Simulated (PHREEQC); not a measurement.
Predominance of Fe at 25 °C: total Fe 3e-06 mol/kgw, in an inert sodium salt; pH is set by adding NaOH or an inert acid, and the ionic strength runs from 0.010 to 0.15 mol/kgw over the map. No CO2 enters from the air. The second axis is pe, inside the stability field of water, with full redox equilibrium. Solids allowed: Goethite, Magnetite. Others were left out.  Each point names the form that holds most of the Fe.

Model: ion-association model, wateq4f.dat, run in PHREEQC.

**Question.** Which form predominates at each of these points? (1) pH 2, pe 2 (Eh 0.12 V); (2) pH 5, pe -1 (Eh -0.06 V); (3) pH 12, pe -8.5 (Eh -0.50 V); (4) pH 3, pe 12.5 (Eh 0.74 V); (5) pH 10, pe -1 (Eh -0.06 V); (6) pH 11, pe -7 (Eh -0.41 V).

**Answer.** (1) Fe+2; (2) Fe+2; (3) Magnetite (solid); (4) Goethite (solid); (5) Goethite (solid); (6) Magnetite (solid).

Phases and species missing from the database can't appear, and slow reactions may keep a real system off this map.  Solid Fe(OH)2 and iron metal are not in the database.
